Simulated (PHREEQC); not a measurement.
**Brine**

A solution holds 0.98 mol MgCl2 and 0.057 mol Na2B4O7 per kg of water, at 25 °C. Closed to the air; pH follows from the charge balance.

Computed with PHREEQC (Pitzer model, pitzer.dat).

Each row changes one thing in this solution. Precipitation was switched off in this run.

| case | pH | MgOH+ (mol/kgw) | SI of Brucite (Mg(OH)2) | SI of Bischofite (MgCl2:6H2O) |
|---|---|---|---|---|
| as made | 7.89 | 5.53e-5 | -1.67 | -4.96 |
| Na2B4O7 left out | 5.94 | ? | -5.55 | -4.92 |
| Na2B4O7 from 0.057 to 0.114 mol/kgw | 7.97 | 6.27e-5 | -1.56 | ? |
| 0.059 mol/kgw NaHSO4 added | 7.16 | 1.12e-5 | -3.12 | -4.94 |
| temperature from 25 to 20 °C | 7.88 | 3.60e-5 | -1.95 | ? |
| Na2B4O7 from 0.057 to 0.0057 mol/kgw | 7.81 | 4.82e-5 | -1.81 | ? |

### Question
Some entries are withheld; supply them.

### Answer

- Na2B4O7 left out, MgOH+ (mol/kgw): 6.56e-7
- Na2B4O7 from 0.057 to 0.114 mol/kgw, SI of Bischofite (MgCl2:6H2O): -4.99
- temperature from 25 to 20 °C, SI of Bischofite (MgCl2:6H2O): -5.00
- Na2B4O7 from 0.057 to 0.0057 mol/kgw, SI of Bischofite (MgCl2:6H2O): -4.93

In brines, pH and single-ion activities rest on the MacInnes convention.
